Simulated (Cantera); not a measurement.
A closed system holds: 1 mol acetone, 0.013 mol NH₃, 2.4 mol N₂, at 2348 K and 3500 Pa.

Equilibrium computed with Cantera from the NASA thermochemical tables; the gas is ideal and each condensed phase is pure. Candidate condensed phases: C, C₆H₆, C₇H₈, C₈H₁₈, H₂O; 136 gas species. The feed counts by its element totals alone. The numbers say what is thermodynamically allowed, not how fast it happens.

Base state: H₂ 0.426, N₂ 0.356, CO 0.152, H 0.0431, HCN 0.0184, C₂H₂ (acetylene) 0.00233, HNC 0.00179, CN 8.56e-5 (mole fractions); condensed: C(graphite).

### Question
What changes in the equilibrium state with this change: temperature from 2348 K to 1423 K?

### Answer
| species | before | after |
|---|---|---|
| H₂ | 0.426 | 0.470 |
| N₂ | 0.356 | 0.374 |
| CO | 0.152 | 0.156 |
| H | 0.0431 | 2.43e-5 |
| HCN | 0.0184 | 0.000250 |
| CN | 8.56e-5 | <1e-9 |
| C₂H | 1.20e-5 | <1e-9 |
| C₂N₂ | 1.05e-5 | <1e-9 |
| C₂H₂ (acetylene) | 0.00233 | 1.61e-6 |
| C(graphite), mol | 1.84 | 2.00 |
